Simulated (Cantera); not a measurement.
Cantera run:

```python
import numpy as np
import cantera as ct

gas_names = """
    C CCL CCL2 CCL3 CCL4 CH CHCL CHCL3 CH2 CH2CL2 CH3 CH3CL CH4 C2 C2CL2 C2CL4 C2CL6 C2H C2HCL
    C2H2,acetylene C2H2,vinylidene C2H3,vinyl C2H4 C2H5 C2H6 C3 C3H3,propargyl C3H4,allene C3H4,propyne
    C3H4,cyclo- C3H5,allyl C3H6,propylene C3H6,cyclo- C3H7,n-propyl C3H7,i-propyl C3H8 C4 C4H2
    C4H4,1,3-cyclo- C4H6,butadiene C4H6,2-butyne C4H6,cyclo- C4H8,1-butene C4H8,cis2-buten
    C4H8,tr2-butene C4H8,isobutene C4H8,cyclo- C4H9,n-butyl C4H9,i-butyl C4H9,s-butyl C4H9,t-butyl
    C4H10,isobutane C4H10,n-butane C5 C5H6,1,3cyclo- C5H8,cyclo- C5H10,1-pentene C5H10,cyclo-
    C5H11,pentyl C5H11,t-pentyl C5H12,n-pentane C5H12,i-pentane CH3C(CH3)2CH3 C6H2 C6H5,phenyl C6H6
    C6H10,cyclo- C6H12,1-hexene C6H12,cyclo- C6H13,n-hexyl C7H7,benzyl C7H8 C7H14,1-heptene
    C7H15,n-heptyl C7H16,n-heptane C8H8,styrene C8H10,ethylbenz C8H16,1-octene C8H17,n-octyl
    C8H18,isooctane C8H18,n-octane C9H19,n-nonyl C10H8,naphthale C10H21,n-decyl C12H9,o-bipheny
    C12H10,bipheny CL CL2 H HCL H2 Si SiC SiC2 SiC4H12 SiCL SiCL2 SiCL3 SiCL4 SiH SiHCL3 SiH2 SiH2CL2
    SiH3 SiH3CL SiH4 Si2 Si2C Si3
""".split()
cond_names = """
    C(gr) C6H6(L) C7H8(L) C8H18(L),n-octa Si(cr) Si(L) SiC(b)
""".split()


def load(file, names, dense=False):
    # The tables refer to 1 bar. Condensed volumes are neglected.
    table = {s.name: s for s in ct.Species.list_from_file(file)}
    out = []
    for n in names:
        d = dict(table[n].input_data)
        d["thermo"] = dict(d["thermo"], **{"reference-pressure": 1e5})
        if dense:
            d["equation-of-state"] = {"model": "constant-volume", "density": "1e6 g/cm^3"}
        out.append(ct.Species.from_dict(d))
    return out


gas = ct.Solution(thermo="ideal-gas", species=load("nasa_gas.yaml", gas_names))
cond = {s.name: ct.Solution(thermo="fixed-stoichiometry", species=[s], name=s.name)
        for s in load("nasa_condensed.yaml", cond_names, dense=True)}
atoms = {
    'SiH2Cl2': {'Si': 1, 'H': 2, 'CL': 2},
    'CH4': {'C': 1, 'H': 4},
    'H2': {'H': 2},
}
top_T = {'C(gr)': 4500, 'SiC(b)': 3050}  # K; cautious upper limits of use, not melting points


def equilibrate(T, P, feed):
    n = {}
    for name, mol in feed.items():
        for a, k in atoms[name].items():
            n[a] = n.get(a, 0.0) + k * mol
    gas.TPX = T, P, n
    mass = sum(n.values()) * gas.mean_molecular_weight
    gas.equilibrate("TP")
    valid = [c for c in cond.values() if c.min_temp <= T <= top_T.get(c.name, c.max_temp)]
    mix = ct.Mixture([(gas, mass / gas.mean_molecular_weight)] + [(c, 0.0) for c in valid])
    mix.T, mix.P = T, P
    mix.equilibrate("TP", solver="vcs", rtol=1e-11, max_steps=5000)
    return mix


results = []
feed = {'SiH2Cl2': 1, 'CH4': 0.013, 'H2': 120}  # mol
P = 2600  # Pa
for T in [1450, 1525, 1600, 1675, 1750, 1825, 1900, 1975, 2050, 2125, 2200, 2275]:
    mix = equilibrate(T, P, feed)
    results.append((T, P, feed, dict(zip(mix.species_names, mix.species_moles))))

top = {s: max(r[3][s] / sum(r[3][g] for g in gas_names) for r in results) for s in gas_names}
cols = sorted((s for s in top if top[s] > 0.001), key=lambda s: -top[s])[:9]
seen = [c for c in cond_names if any(r[3].get(c, 0) > 1e-12 for r in results)]
print("log10 of partial pressures in bar; condensed amounts in mol")
print(f"{'T/K':>10s}" + "".join(f"{s[:9]:>10s}" for s in cols + seen))
for T, P, feed, n in results:
    ng = sum(n[g] for g in gas_names)
    print(f"{T:10.4g}" + "".join(f"{np.log10(max(n[s] / ng * P / 1e5, 1e-99)):10.3f}" for s in cols)
          + "".join(f"{n.get(c, 0):10.4g}" for c in seen))
```

Result:

```
log10 of partial pressures in bar; condensed amounts in mol
       T/K        H2         H       HCL        Si    Si(cr)     Si(L)    SiC(b)
      1450    -1.592    -5.820    -3.410    -8.512    0.9003         0   0.01294
      1525    -1.592    -5.422    -3.412    -7.724    0.8959         0   0.01294
      1600    -1.592    -5.061    -3.414    -7.011     0.891         0   0.01294
      1675    -1.592    -4.731    -3.416    -6.363    0.8843         0   0.01294
      1750    -1.593    -4.430    -3.413    -5.824         0    0.8827   0.01288
      1825    -1.593    -4.153    -3.411    -5.342         0    0.8701   0.01264
      1900    -1.594    -3.898    -3.409    -4.899         0    0.8271   0.01176
      1975    -1.596    -3.662    -3.410    -4.490         0    0.7166  0.008746
      2050    -1.600    -3.444    -3.413    -4.112         0    0.4621         0
      2125    -1.605    -3.242    -3.417    -3.789         0         0         0
      2200    -1.611    -3.055    -3.410    -3.760         0         0         0
      2275    -1.618    -2.880    -3.412    -3.743         0         0         0
```

Method: chemical equilibrium by Gibbs-energy minimisation in Cantera with the NASA 1993 tables (ideal gas, pure condensed phases). Mutual solubility and eutectic melting of coexisting phases are not modelled. The tables' values for SiCl are old estimates; treat these amounts as uncertain. Gases not in the tables: Si2H6 and higher silanes.
